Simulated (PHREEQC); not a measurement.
Model water analysis in mg/kgw, 25 °C, pH 7.57:

```tsv
constituent	mg/kgw
Na	3560
K	126
Ca	490
Mg	98.5
Cl	6290
S(6) as SO4	841
Alkalinity as HCO3	21.2
Ba	2.75
Si as SiO2	1.78
Li	0.297
```

Valence states are taken as typed.

Model: Pitzer model, pitzer.dat, run in PHREEQC.

Precipitation was switched off in this run.

Q: What activity of water, charge-balance error, osmotic coefficient does the model give?

A: activity of water 0.994; charge-balance error -1.2 %; osmotic coefficient 0.905.

Q: In which forms is C present?

A: HCO3- 95 %, CO2 4.3 %, CO3-2 0.6 % of the C.

Examples of supersaturated solids here: Barite. Others may be too.
